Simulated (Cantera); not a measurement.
Predominance diagram of V at 627 °C against the partial pressures of O₂ and N₂ (log10, bar). Source: NASA polynomial tables (part measured, part estimated), evaluated in Cantera. Candidates: V(s), VN(s), VO(s), V₂O₃(s), V₂O₄(s), V₂O₅(s). Only these pure phases compete in this equilibrium. VN, VO: taken at fixed stoichiometry. Not in the tables: V₃O₅ to V₆O₁₃, V₂N.

Question: Which phase is stable at these pairs, and which metal-bearing vapour leads over it? (-26.3, -24.1); (-26.3, -11.1); (-4.8, -9.3); (-2.4, 0); (0, -24.1); (0, -5.6); (-43, -20.4)

Answer: 
```csv
log p(O₂),log p(N₂),phase,chief vapour,log p (bar)
-26.3,-24.1,V₂O₃(s),VO₂,-20.2
-26.3,-11.1,V₂O₃(s),VO₂,-20.2
-4.8,-9.3,V₂O₅(s),VO₂,-17.6
-2.4,0,V₂O₅(s),VO₂,-18.2
0,-24.1,V₂O₅(s),VO₂,-18.8
0,-5.6,V₂O₅(s),VO₂,-18.8
-43,-20.4,V(s),V,-21.9
```
